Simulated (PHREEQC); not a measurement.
## Acid mine or pickling water (model solution)

Model water analysis in mg/kgw, 20 °C, pH 3.09, pe 10.4: Na 104; K 53.5; Ca 102; Mg 30.1; Cl 122; S(6) as SO4 655; Al 21.5.

Cl is adjusted to close the charge balance.
Valence states are taken as typed.

Equilibrium calculation in PHREEQC: ion-association model, phreeqc.dat.

**Question.** Give the saturation index SI = log(IAP/K) of Gibbsite (Al(OH)3), Gypsum (CaSO4:2H2O), before anything precipitates. Which could form?

**Answer.** Gibbsite -3.35; Gypsum -0.91. All of them are undersaturated. (pH 3.09.)
